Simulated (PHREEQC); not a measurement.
Hard or scaling water

Make-up at 37 °C: 0.5 mmol/kgw CaSO4, 2.6 mmol/kgw Na2HPO4 and 0.05 mmol/kgw NaCl. Closed to the air; pH follows from the charge balance.

Equilibrium calculation in PHREEQC: ion-association model, wateq4f.dat.

Task: Give the saturation index SI = log(IAP/K) of Hydroxyapatite (Ca5(PO4)3OH), Gypsum (CaSO4:2H2O), before anything precipitates. Which could form?

Result: Hydroxyapatite +10.24; Gypsum -2.71. Supersaturated: Hydroxyapatite. (pH 8.34.)

H3PO4, which wateq4f.dat lacks, is added to it with the constant of phreeqc.dat. Away from 25 °C the constants follow the database's enthalpies or fits; those with neither stay at their 25 °C values.
